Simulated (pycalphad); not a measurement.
An equivalent pycalphad script:

```python
from pycalphad import Database, equilibrium, calculate, variables as v
import numpy as np
db = Database('COST507.tdb')
comps = ['TI', 'SI', 'FE', 'VA']
phases = ['BCC_B2', 'DIAMOND_A4', 'FCC_A1', 'FE2SI', 'FE5SI3', 'FESI', 'FESI2_H', 'FESI2_L', 'FETI', 'HCP_A3', 'LAVES_C14', 'LIQUID', 'SI2TI', 'SI3TI5', 'SI4TI5', 'SITI', 'SITI3']
eq = equilibrium(db, comps, phases, {v.X('SI'): 0.0055, v.X('FE'): 0.2644, v.T: np.arange(2250, 499, -40), v.P: 101325, v.N: 1}, output=['HM', 'SM'])
```

Source of the numbers: pycalphad with the COST 507 light-alloy database (1999); pressure 1 atm. The data set is of 1999 and partly superseded. The system is extrapolated from its subsystems; higher-order compounds may be missing. Amounts are mole fractions of atoms. Diffusion is slow at the low end, where real alloys seldom reach equilibrium.

Results at three of the temperatures:

```
T = 1850.00 K, P = 101325 Pa, N = 1 mol of atoms
G = -131277 J/mol, H = 55454 J/mol, S = 100.94 J/(mol K)  (SER reference)
chemical potentials (J/mol): Ti -119292, Si -320332, Fe -160441
phase             fraction      x(Ti)      x(Si)      x(Fe)
LIQUID              1.0000     0.7301     0.0055     0.2644
```

```
T = 1130.00 K, P = 101325 Pa, N = 1 mol of atoms
G = -66873 J/mol, H = 17307 J/mol, S = 74.50 J/(mol K)  (SER reference)
chemical potentials (J/mol): Ti -56226, Si -236463, Fe -92744
phase             fraction      x(Ti)      x(Si)      x(Fe)
BCC_A2              0.7348     0.8131     0.0075     0.1794
FETI                0.2652     0.5000       none     0.5000
```

```
T = 1050.00 K, P = 101325 Pa, N = 1 mol of atoms
G = -61013 J/mol, H = 14570 J/mol, S = 71.98 J/(mol K)  (SER reference)
chemical potentials (J/mol): Ti -50007, Si -230314, Fe -87885
phase             fraction      x(Ti)      x(Si)      x(Fe)
BCC_A2              0.6989     0.8292     0.0079     0.1629
FETI                0.3011     0.5000       none     0.5000
```

Changes of the phase set, refined by bisection:

| T (K) | phases above | phases below |
|---|---|---|
| 1378.2 | liquid | bcc + liquid |
| 1343.0 | bcc + liquid | bcc + FETI + liquid |
| 1337.6 | bcc + FETI + liquid | bcc + FETI |
| 934.6 | bcc + FETI | bcc + FETI + SITI3 |
| 847.7 | bcc + FETI + SITI3 | FETI + hcp + SITI3 |

Database names, with the compositions (at.%) that they take in these runs: FETI: Ti 50 Fe 50; SITI3: Ti 75 Si 25. BCC_A2 is bcc. An entry "none" or "no" means that the model of the phase leaves that element out.
